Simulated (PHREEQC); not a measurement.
PHREEQC input (ion-association model, phreeqc.dat):

```
SOLUTION 1
  temp 25
  units mol/kgw
  pH 7 charge
  Cl 0.12
  Mg 0.06
  S(6) 0.0061
  Na 0.0122
END
```

Output (species under 1e-08 mol/kgw left out):

```
Initial solution 1.

-----------------------------Solution composition------------------------------

	Elements           Molality       Moles

	Cl                1.200e-01   1.200e-01
	Mg                6.000e-02   6.000e-02
	Na                1.220e-02   1.220e-02
	S(6)              6.100e-03   6.100e-03

----------------------------Description of solution----------------------------

                                       pH  =   6.550      Charge balance
                                       pe  =   4.000
    Specific Conductance (µS/cm,  25°C)  = 11789
                        Density (g/cm³)  =   1.00252
                               Volume (L)  =   1.00405
                        Activity of water  =   0.997
                 Ionic strength (mol/kgw)  =   1.844e-01
                       Mass of water (kg)  =   1.000e+00
                 Total alkalinity (eq/kg)  =  -4.844e-17
                       Temperature (°C)  =  25.00
                  Electrical balance (eq)  =  -1.207e-11
 Percent error, 100*(Cat-|An|)/(Cat+|An|)  =  -0.00
                               Iterations  =   5
                                  Total H  = 1.110124e+02
                                  Total O  = 5.553062e+01

----------------------------Distribution of species----------------------------

                                               Log       Log       Log    mole V
   Species          Molality    Activity  Molality  Activity     Gamma  cm³/mol

   H+              3.519e-07   2.818e-07    -6.454    -6.550    -0.096      0.00
   OH-             5.018e-08   3.580e-08    -7.300    -7.446    -0.147     -3.53
   H2O             5.551e+01   9.967e-01     1.744    -0.001     0.000     18.07
Cl            1.200e-01
   Cl-             1.200e-01   8.659e-02    -0.921    -1.063    -0.142     18.44
Mg            6.000e-02
   Mg+2            5.654e-02   1.977e-02    -1.248    -1.704    -0.456    -20.95
   MgSO4           3.464e-03   3.614e-03    -2.460    -2.442     0.018      5.84
   MgOH+           3.302e-07   2.538e-07    -6.481    -6.595    -0.114     (0)
Na            1.220e-02
   Na+             1.215e-02   9.137e-03    -1.915    -2.039    -0.124     -0.95
   NaSO4-          4.755e-05   3.571e-05    -4.323    -4.447    -0.124     17.38
S(6)          6.100e-03
   MgSO4           3.464e-03   3.614e-03    -2.460    -2.442     0.018      5.84
   SO4-2           2.589e-03   7.799e-04    -2.587    -3.108    -0.521     16.01
   NaSO4-          4.755e-05   3.571e-05    -4.323    -4.447    -0.124     17.38
   HSO4-           2.849e-08   2.137e-08    -7.545    -7.670    -0.125     40.64

------------------------------Saturation indices-------------------------------

  Phase               SI** log IAP   log K(298 K,   1 atm)

  H2(g)           -21.15    -24.25   -3.10  H2
  H2O(g)           -1.50     -0.00    1.50  H2O
  Halite           -4.67     -3.10    1.57  NaCl
  O2(g)           -40.99    -43.88   -2.89  O2

**For a gas, SI = log10(fugacity). Fugacity = pressure * phi / 1 atm.
  For ideal gases, phi = 1.
```

This is a speciation only: nothing precipitates in the calculation. Rows of some solids may be left out of the saturation table. The pe isn't typed and stays at its default of 4, so the indices of metals, sulfur and redox gases mean little.
